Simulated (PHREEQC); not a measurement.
PHREEQC input (ion-association model, wateq4f.dat):

```
SOLUTION_MASTER_SPECIES
  An  An-  0  An  62.0  # stands for a non-complexing anion
SOLUTION_SPECIES
  An- = An-
    -log_k 0
    -gamma 3.0 0
PHASES
  Fix_H+
    H+ = H+
    -log_k 0
SOLUTION 1
  temp 25
  units mmol/kgw
  pH 7 charge
  Cl 0.00062
  Cd 0.00031
  Na 10
  An 10
END
SELECTED_OUTPUT 1
  -reset false
  -pH true
  -pe true
  -ionic_strength true
  -water true
  -totals Cd Cl Na
  -molalities Hfo_wOH Hfo_wOH2+ Hfo_wO- Hfo_sOH Hfo_sOH2+ Hfo_sO- Hfo_sOCd+ Hfo_wOCd+
  -saturation_indices Cd(OH)2 CdOHCl Halite
USER_PUNCH 1
  -headings sigma psi
  10 PUNCH EDL("sigma", "Hfo"), EDL("psi", "Hfo")
PRINT
  -reset false
USE solution 1
SURFACE 1
  Hfo_wOH 2.47191e-05 600 0.011
  Hfo_sOH 6.17978e-07
EQUILIBRIUM_PHASES 1
  Fix_H+ -3 HAn 10
    -force_equality true
  O2(g) -0.68 10
END
# ... the last block is repeated for the other 12 points of pH, with NaOH or the acid as the point needs
```

Selected output (columns that matter, 13 of 13 rows; pH added in front):

```
pH	mu	Cd	Na	m_Hfo_wOH	m_Hfo_wOH2+	m_Hfo_wO-	m_Hfo_sOH	m_Hfo_sOH2+	m_Hfo_sO-	si_Cd(OH)2	si_CdOHCl	si_Halite	sigma	psi
3	0.011111	3.1e-07	0.01	3.0573e-06	2.1652e-05	9.8893e-09	7.6432e-08	5.413e-07	2.4723e-10	-14.347	-13.472	-9.8838	0.32432	0.20349
3.5	0.010357	3.1e-07	0.01	6.3033e-06	1.8366e-05	4.9558e-08	1.5758e-07	4.5916e-07	1.239e-09	-13.341	-12.965	-9.8809	0.27449	0.19673
4	0.010118	3.1e-07	0.01	1.0003e-05	1.4558e-05	1.5746e-07	2.5008e-07	3.6396e-07	3.9364e-09	-12.339	-12.463	-9.88	0.21581	0.18498
4.5	0.010041	3.0999e-07	0.01	1.3308e-05	1.1044e-05	3.6733e-07	3.3268e-07	2.761e-07	9.1831e-09	-11.339	-11.962	-9.8797	0.16	0.16983
5	0.010016	3.0994e-07	0.01	1.5784e-05	8.2422e-06	6.9249e-07	3.9457e-07	2.0603e-07	1.7311e-08	-10.338	-11.462	-9.8796	0.11314	0.15216
5.5	0.010007	3.0951e-07	0.01	1.7384e-05	6.2221e-06	1.1127e-06	4.3427e-07	1.5543e-07	2.7796e-08	-9.339	-10.962	-9.8796	0.076573	0.13229
6	0.010004	3.0623e-07	0.01	1.8277e-05	4.8709e-06	1.5711e-06	4.5418e-07	1.2104e-07	3.9041e-08	-8.3437	-10.467	-9.8796	0.049498	0.11028
6.5	0.010002	2.8245e-07	0.01	1.8711e-05	4.0056e-06	2.0023e-06	4.4728e-07	9.5753e-08	4.7864e-08	-7.3788	-10.002	-9.8795	0.030392	0.086334
7	0.010001	1.8245e-07	0.01	1.8901e-05	3.4302e-06	2.3858e-06	3.7702e-07	6.8424e-08	4.7591e-08	-6.5688	-9.6919	-9.8795	0.017439	0.060999
7.5	0.010001	5.4718e-08	0.01	1.8963e-05	3.0361e-06	2.7133e-06	2.8363e-07	4.5411e-08	4.0582e-08	-6.0924	-9.7154	-9.8795	0.0085227	0.034641
8	0.010002	8.0361e-09	0.010002	1.8966e-05	2.7798e-06	2.9644e-06	2.4967e-07	3.6593e-08	3.9023e-08	-5.9273	-10.05	-9.8795	0.0016802	0.0073331
8.5	0.010004	9.1964e-10	0.010004	1.8942e-05	2.571e-06	3.1969e-06	2.4421e-07	3.3148e-08	4.1218e-08	-5.8745	-10.498	-9.8794	-0.0047506	-0.020272
9	0.010012	1.0595e-10	0.010013	1.888e-05	2.3406e-06	3.4888e-06	2.4283e-07	3.0105e-08	4.4873e-08	-5.8316	-10.955	-9.879	-0.012472	-0.047521
```

The oxide is taken as insoluble; below pH 4 it would dissolve.
